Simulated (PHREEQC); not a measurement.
PHREEQC input (Pitzer model, pitzer.dat):

```
SOLUTION 1
  temp 10
  units mol/kgw
  pH 7 charge
  Cl 5.041
  Mg 2.5
  B 0.02
  Na 0.041
END
```

Output (species under 1e-10 mol/kgw left out):

```
Initial solution 1.

-----------------------------Solution composition------------------------------

	Elements           Molality       Moles

	B                 2.000e-02   2.000e-02
	Cl                5.041e+00   5.041e+00
	Mg                2.500e+00   2.500e+00
	Na                4.100e-02   4.100e-02

----------------------------Description of solution----------------------------

                                       pH  =   3.637      Charge balance
                                       pe  =   4.000
    Specific Conductance (µS/cm,  10°C)  = 91255
                        Density (g/cm³)  =   1.17285
                               Volume (L)  =   1.05867
                        Activity of water  =   0.778
                 Ionic strength (mol/kgw)  =   7.541e+00
                       Mass of water (kg)  =   1.000e+00
                 Total alkalinity (eq/kg)  =   5.771e-15
                       Temperature (°C)  =  10.00
                  Electrical balance (eq)  =   1.619e-12
 Percent error, 100*(Cat-|An|)/(Cat+|An|)  =   0.00
                               Iterations  =  20
                         Gamma iterations  =   7
                      Osmotic coefficient  =   1.83233
                         Density of water  =   0.99970
                                  Total H  = 1.110725e+02
                                  Total O  = 5.556624e+01

----------------------------Distribution of species----------------------------

                                                    MacInnes  MacInnes
                                MacInnes       Log       Log       Log    mole V
   Species          Molality    Activity  Molality  Activity     Gamma  cm³/mol

   H+              2.094e-05   2.308e-04    -4.679    -3.637     1.042      0.00
   OH-             2.867e-10   9.918e-12    -9.543   -11.004    -1.461      5.44
   H2O             5.551e+01   7.781e-01     1.744    -0.109     0.000     18.02
B             2.000e-02
   B(OH)3          1.998e-02   4.961e-02    -1.699    -1.304     0.395     37.81
   MgB(OH)4+       1.749e-05   8.905e-05    -4.757    -4.050     0.707     (0)
   B(OH)4-         3.276e-06   9.648e-08    -5.485    -7.016    -1.531     (0)
   B3O3(OH)4-      1.391e-07   2.591e-08    -6.857    -7.587    -0.730     (0)
Cl            5.041e+00
   Cl-             5.041e+00   3.136e+00     0.703     0.496    -0.206     19.86
Mg            2.500e+00
   Mg+2            2.500e+00   3.683e+01     0.398     1.566     1.168    -17.02
   MgB(OH)4+       1.749e-05   8.905e-05    -4.757    -4.050     0.707     (0)
   MgOH+           3.135e-08   4.857e-08    -7.504    -7.314     0.190     (0)
Na            4.100e-02
   Na+             4.100e-02   1.191e-01    -1.387    -0.924     0.463      1.28

------------------------------Saturation indices-------------------------------

  Phase               SI** log IAP   log K(283 K,   1 atm)

  Bischofite       -2.88      1.91    4.78  MgCl2:6H2O
  Borax           -12.80     -0.34   12.46  Na2(B4O5(OH)4):8H2O
  Boric_acid,s     -1.27     -1.30   -0.03  B(OH)3
  Brucite          -9.37    -20.44  -11.07  Mg(OH)2
  H2O(g)           -2.02     -0.11    1.91  H2O
  Halite           -1.97     -0.43    1.54  NaCl
  MgCl2_2H2O      -13.53      2.34   15.87  MgCl2:2H2O
  MgCl2_4H2O       -5.16      2.12    7.28  MgCl2:4H2O
  NaB5O8:5H2O      -9.49     -3.59    5.89  NaB5O8:5H2O
  NaBO2:4H2O       -8.49      1.08    9.57  NaBO2:4H2O

**For a gas, SI = log10(fugacity). Fugacity = pressure * phi / 1 atm.
  For ideal gases, phi = 1.
```

Precipitation was switched off in this run. In brines, pH and single-ion activities rest on the MacInnes convention. Away from 25 °C the constants follow the database's enthalpies or fits; those with neither stay at their 25 °C values. Rows of some solids may be left out of the saturation table. The pe isn't typed and stays at its default of 4, so the indices of metals, sulfur and redox gases mean little. Solids whose constants lack an enthalpy keep their 25 °C log K in the table.
